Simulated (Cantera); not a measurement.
Charge: 1 mol TiN, 1.9 mol O2, equilibrated at 1700 °C and 0.00280 bar.

These are equilibrium values from Cantera (NASA tables, ideal gas, pure condensed phases), not measurements of a reactor. Candidate condensed phases: Ti, TiN, TiO, TiO2, Ti2O3, Ti3O5, Ti4O7; 12 gas species. Equilibrium is a limit: real reactors are often held back by kinetics, nucleation or transport.

Base state: O2 0.632, N2 0.352, NO 0.00823, O 0.00815, TiO2 4.68e-5 (mole fractions); condensed: TiO2(rutile).

### Question
What changes in the equilibrium state with this change: temperature from 1700 °C to 1750 °C?

### Answer
```
species             before     after
-----------------  -------  --------
O2                   0.632     0.628
N2                   0.352     0.350
O                  0.00815    0.0119
TiO2               4.68e-5  0.000117
NO                 0.00823   0.00940
TiO2(rutile), mol    1.000     1.000
```

### Question
What changes in the equilibrium state with this change: O2 from 1.9 to 0.17 mol?

### Answer
```tsv
species	before	after
N2	0.352	1.000
TiO	3.23e-9	0.000118
TiO2	4.68e-5	4.58e-6
O2	0.632	<1e-9
NO	0.00823	3.71e-8
O	0.00815	2.18e-8
TiO2(rutile), mol	1.000	0
TiN(s), mol	0	0.773
Ti2O3(s), mol	0	0.113
```
Mutual solubility and eutectic melting of coexisting phases are not modelled. TiN: taken at fixed stoichiometry.
